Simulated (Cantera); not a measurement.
Charge: 1 mol C₂H₆, 7.4 mol H₂, equilibrated at 18000 Pa.

Equilibrium computed with Cantera from the NASA thermochemical tables; the gas is ideal and each condensed phase is pure. Candidate condensed phases: C, C₆H₆, C₇H₈, C₈H₁₈; 76 gas species. Rates play no part. All values below are at 2275 K.

Base state: H₂ 0.976, H 0.0198, C₂H₂ (acetylene) 0.00372, CH₄ 3.86e-5, CH₃ 1.48e-5 (mole fractions); condensed: C(graphite).

Q: What changes in the equilibrium state with this change: C₂H₆ replaced by acetone?

A: 
| species | before | after |
|---|---|---|
| H₂ | 0.976 | 0.891 |
| CO | 0 | 0.0869 |
| H | 0.0198 | 0.0189 |
| CH₄ | 3.86e-5 | 3.21e-5 |
| CH₃ | 1.48e-5 | 1.29e-5 |
| C₂H₂ (acetylene) | 0.00372 | 0.00339 |
| C(graphite), mol | 1.92 | 1.92 |
The feed counts by its element totals alone. Further candidate phases: H₂O.
